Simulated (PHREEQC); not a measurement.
Model water analysis in mg/L, 55 °C, pH 7.44, pe 1.7: Na 2590; K 58.6; Ca 183; Mg 101; Cl 4680; S(6) as SO4 207; Alkalinity as HCO3 58.1; Mn(2) 32.1; Fe(2) 2.37; Ba 2.03.

Valence states are taken as typed.

Equilibrium calculation in PHREEQC: ion-association model, phreeqc.dat.

```
Property                      Value
--------------------  -------------
ionic strength        0.145 mol/kgw
specific conductance    24000 µS/cm
density                 0.991 g/cm³
charge-balance error         -1.6 %
```

```
species  molality  activity   log γ
-------  --------  --------  ------
Cl-         0.133    0.0967  -0.138
Na+         0.113    0.0852  -0.124
Ca+2      0.00444   0.00147  -0.479
Mg+2      0.00389   0.00136  -0.455
K+        0.00150   0.00109  -0.140
SO4-2     0.00143  0.000443  -0.509
HCO3-    0.000807  0.000609  -0.122
Mn+2     0.000458  0.000156  -0.467
NaSO4-   0.000298  0.000225  -0.122
MgSO4    0.000276  0.000286   0.015
CaSO4    0.000138  0.000142   0.015
MnCl+     8.22e-5   6.15e-5  -0.126
CO2       4.16e-5   4.30e-5   0.015
Fe+2      3.65e-5   1.25e-5  -0.467
```

No solid was allowed to form. The solution is supersaturated, for example in Rhodochrosite, Barite, so a real one may precipitate; this is no full list. Constants without temperature data keep their 25 °C values here.
